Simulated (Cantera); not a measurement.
**Thermodynamics of fluorocarbon and chlorocarbon gases, feed CCl4 + H2**

Charge: 1 mol CCl4, 0.13 mol H2, held at 15.0 Pa.

Method: chemical equilibrium by Gibbs-energy minimisation in Cantera with the NASA 1993 tables (ideal gas, pure condensed phases). Candidate condensed phases: C, C6H6, C7H8, C8H18; 91 gas species. The tables' values for CCl are old estimates; treat these amounts as uncertain. Equilibrium is a limit: real reactors are often held back by kinetics, nucleation or transport.

```json
[
 {"T (K)": "1973", "log p Cl": "-3.85", "log p C": "-10.77", "log p HCl": "-5.02", "log p C3": "-10.85", "log p H": "-7.03", "log p C2": "-11.92", "n C(graphite)": "1.000"},
 {"T (K)": "2073", "log p Cl": "-3.85", "log p C": "-9.86", "log p HCl": "-5.03", "log p C3": "-9.80", "log p H": "-6.47", "log p C2": "-10.87", "n C(graphite)": "1.000"},
 {"T (K)": "2173", "log p Cl": "-3.85", "log p C": "-9.03", "log p HCl": "-5.07", "log p C3": "-8.86", "log p H": "-5.98", "log p C2": "-9.92", "n C(graphite)": "1.000"},
 {"T (K)": "2273", "log p Cl": "-3.85", "log p C": "-8.27", "log p HCl": "-5.16", "log p C3": "-8.00", "log p H": "-5.60", "log p C2": "-9.05", "n C(graphite)": "0.999"},
 {"T (K)": "2373", "log p Cl": "-3.85", "log p C": "-7.58", "log p HCl": "-5.33", "log p C3": "-7.21", "log p H": "-5.34", "log p C2": "-8.26", "n C(graphite)": "0.994"},
 {"T (K)": "2473", "log p Cl": "-3.85", "log p C": "-6.94", "log p HCl": "-5.59", "log p C3": "-6.49", "log p H": "-5.19", "log p C2": "-7.53", "n C(graphite)": "0.967"},
 {"T (K)": "2573", "log p Cl": "-3.86", "log p C": "-6.36", "log p HCl": "-5.89", "log p C3": "-5.82", "log p H": "-5.11", "log p C2": "-6.85", "n C(graphite)": "0.850"},
 {"T (K)": "2673", "log p Cl": "-3.88", "log p C": "-5.81", "log p HCl": "-6.23", "log p C3": "-5.21", "log p H": "-5.10", "log p C2": "-6.23", "n C(graphite)": "0.361"},
 {"T (K)": "2773", "log p Cl": "-3.89", "log p C": "-5.45", "log p HCl": "-6.57", "log p C3": "-5.06", "log p H": "-5.09", "log p C2": "-5.94", "n C(graphite)": "0"},
 {"T (K)": "2873", "log p Cl": "-3.90", "log p C": "-5.18", "log p HCl": "-6.87", "log p C3": "-5.14", "log p H": "-5.09", "log p C2": "-5.80", "n C(graphite)": "0"},
 {"T (K)": "2973", "log p Cl": "-3.91", "log p C": "-4.95", "log p HCl": "-7.16", "log p C3": "-5.27", "log p H": "-5.10", "log p C2": "-5.72", "n C(graphite)": "0"},
 {"T (K)": "3073", "log p Cl": "-3.92", "log p C": "-4.78", "log p HCl": "-7.45", "log p C3": "-5.50", "log p H": "-5.11", "log p C2": "-5.71", "n C(graphite)": "0"},
 {"T (K)": "3173", "log p Cl": "-3.93", "log p C": "-4.66", "log p HCl": "-7.71", "log p C3": "-5.86", "log p H": "-5.12", "log p C2": "-5.80", "n C(graphite)": "0"},
 {"T (K)": "3273", "log p Cl": "-3.94", "log p C": "-4.59", "log p HCl": "-7.95", "log p C3": "-6.35", "log p H": "-5.13", "log p C2": "-5.99", "n C(graphite)": "0"}
]
```
log p: log10 of the partial pressure in bar; n: condensed amount in mol.

From 1973 K to 2673 K the condensed part is C(graphite). From 2773 K to 3273 K nothing is condensed. The main C-bearing gas is C2Cl2 at 1973 K and C at 3273 K.
